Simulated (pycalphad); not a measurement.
# Phase fractions of Al-13.59Si-1.502C (wt.%)

All values are pycalphad results on the COST 507 light-alloy database (1999) (1 atm), not direct measurements. These are 1990s assessments: newer ones move some temperatures and phases. Phase fractions are per mole of atoms.

| T (°C) | liquid | AL4C3 | AL8SIC7 | AL4SIC4 | fcc | diamond (Si) |
|---|---|---|---|---|---|---|
| 1577 | 0.932 | 0.068 | - | - | - | - |
| 1527 | 0.928 | 0.072 | - | - | - | - |
| 1477 | 0.928 | - | 0.072 | - | - | - |
| 1427 | (withheld) | - | (withheld) | - | - | - |
| 1377 | 0.925 | - | 0.075 | - | - | - |
| 1327 | 0.925 | - | 0.075 | - | - | - |
| 1277 | 0.924 | - | 0.076 | - | - | - |
| 1227 | 0.924 | - | 0.076 | - | - | - |
| 1177 | 0.924 | - | 0.076 | - | - | - |
| 1127 | 0.924 | - | 0.076 | - | - | - |
| 1077 | 0.925 | - | 0.019 | 0.056 | - | - |
| 1027 | 0.925 | - | - | 0.075 | - | - |
| 977 | 0.925 | - | - | 0.075 | - | - |
| 927 | 0.925 | - | - | 0.075 | - | - |
| 877 | 0.925 | - | - | 0.075 | - | - |
| 827 | 0.925 | - | - | 0.075 | - | - |
| 777 | 0.925 | - | - | 0.075 | - | - |
| 727 | 0.925 | - | - | 0.075 | - | - |
| 677 | 0.925 | - | - | 0.075 | - | - |
| 627 | 0.925 | - | - | 0.075 | - | - |
| 577 | - | - | - | 0.075 | 0.817 | 0.108 |
| 527 | - | - | - | 0.075 | 0.813 | 0.113 |
| 477 | - | - | - | 0.075 | 0.810 | 0.116 |
| 427 | - | - | - | 0.075 | 0.807 | 0.118 |
| 377 | - | - | 0.076 | - | 0.801 | 0.123 |
| 327 | - | - | 0.076 | - | 0.801 | 0.123 |
| 277 | - | - | 0.076 | - | 0.800 | 0.124 |
| 227 | - | - | 0.076 | - | 0.800 | 0.124 |

Question: What belongs in the gaps?

Answer: 
- 1427, liquid: 0.926
- 1427, AL8SIC7: 0.074

Database names, with the compositions (at.%) that they take in these runs: AL4C3: Al 56 C 43 Si 1; AL8SIC7: Al 50 C 44 Si 6; AL4SIC4: Al 44 C 44 Si 11.
